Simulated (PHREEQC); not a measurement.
PHREEQC input (ion-association model, phreeqc.dat):

```
SOLUTION 1
  temp 25
  units mol/kgw
  pH 7 charge
  P 0.0029
  Na 0.000489
  Cl 0.00039
END
```

Output (species under 1e-10 mol/kgw left out):

```
Initial solution 1.

-----------------------------Solution composition------------------------------

	Elements           Molality       Moles

	Cl                3.900e-04   3.900e-04
	Na                4.890e-04   4.890e-04
	P                 2.900e-03   2.900e-03

----------------------------Description of solution----------------------------

                                       pH  =   2.689      Charge balance
                                       pe  =   4.000
    Specific Conductance (µS/cm,  25°C)  = 846
                        Density (g/cm³)  =   0.99724
                               Volume (L)  =   1.00308
                        Activity of water  =   1.000
                 Ionic strength (mol/kgw)  =   2.647e-03
                       Mass of water (kg)  =   1.000e+00
                 Total alkalinity (eq/kg)  =  -2.801e-03
                       Temperature (°C)  =  25.00
                  Electrical balance (eq)  =   6.475e-14
 Percent error, 100*(Cat-|An|)/(Cat+|An|)  =   0.00
                               Iterations  =  10
                                  Total H  = 1.110210e+02
                                  Total O  = 5.551782e+01

----------------------------Distribution of species----------------------------

                                               Log       Log       Log    mole V
   Species          Molality    Activity  Molality  Activity     Gamma  cm³/mol

   H+              2.158e-03   2.048e-03    -2.666    -2.689    -0.023      0.00
   H2O             5.551e+01   9.999e-01     1.744    -0.000     0.000     18.07
Cl            3.900e-04
   Cl-             3.900e-04   3.685e-04    -3.409    -3.434    -0.025     18.09
Na            4.890e-04
   Na+             4.890e-04   4.624e-04    -3.311    -3.335    -0.024     -1.45
P             2.900e-03
   H2PO4-          2.257e-03   2.135e-03    -2.647    -2.671    -0.024     33.23
   H3PO4           6.433e-04   6.437e-04    -3.192    -3.191     0.000     47.41
   HPO4-2          8.090e-08   6.474e-08    -7.092    -7.189    -0.097      6.78

------------------------------Saturation indices-------------------------------

  Phase               SI** log IAP   log K(298 K,   1 atm)

  H2(g)           -13.43    -16.53   -3.10  H2
  H2O(g)           -1.50     -0.00    1.50  H2O
  Halite           -8.34     -6.77    1.57  NaCl
  O2(g)           -56.43    -59.33   -2.89  O2

**For a gas, SI = log10(fugacity). Fugacity = pressure * phi / 1 atm.
  For ideal gases, phi = 1.
```

No solid was allowed to form. Rows of some solids may be left out of the saturation table. The pe isn't typed and stays at its default of 4, so the indices of metals, sulfur and redox gases mean little.
